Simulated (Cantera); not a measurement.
Input (Python, Cantera) and output of one run.

```python
import numpy as np
import cantera as ct

gas_names = """
    H2 O2
""".split()
cond_names = """
    NaOH(a) NaOH(L) Na(cr) Na(L)
""".split()


# ... load() reads the species with a 1 bar reference pressure and builds the phases ...
species = {s.name: s for s in load("nasa_gas.yaml", gas_names) + load("nasa_condensed.yaml", cond_names)}
# Each term lists the table entries of one substance; the one whose range holds T is used.
reactions = {
    '2 NaOH = H2(g) + 2 Na + O2(g)':
        [(-2, ['NaOH(a)', 'NaOH(L)']), (1, ['H2']), (2, ['Na(cr)', 'Na(L)']), (1, ['O2'])],
}


def pick(names, T):
    return next(species[n] for n in names if species[n].thermo.min_temp <= T <= species[n].thermo.max_temp)


results = []
for label, terms in reactions.items():
    print(label)
    print("     T/K   dH/kJ  dS/(J/K)   dG/kJ   log10 K")
    for T in [300, 1248, 1298, 1348, 1398, 1448]:
        used = [(nu, pick(names, T)) for nu, names in terms]
        dH = sum(nu * s.thermo.h(T) for nu, s in used) / 1e6
        dS = sum(nu * s.thermo.s(T) for nu, s in used) / 1e3
        dG = dH - T * dS / 1e3
        logK = -dG * 1e6 / (ct.gas_constant * T * np.log(10))
        results.append((label, T, dH, dS, dG, logK, [s.name for _, s in used]))
        print(f"{T:8g} {dH:8.1f} {dS:8.1f} {dG:8.1f} {logK:8.2f}")
```

Result:

```
2 NaOH = H2(g) + 2 Na + O2(g)
     T/K   dH/kJ  dS/(J/K)   dG/kJ   log10 K
     300    851.7    309.1    759.0  -132.14
    1248    793.1    230.0    506.1   -21.18
    1298    791.3    228.5    494.6   -19.91
    1348    789.5    227.2    483.2   -18.73
    1398    787.7    225.9    471.9   -17.63
    1448    786.1    224.8    460.7   -16.62
```

Source: NASA polynomial tables (part measured, part estimated), evaluated in Cantera. Condensed species are held in their standard states even where they would react or evaporate.
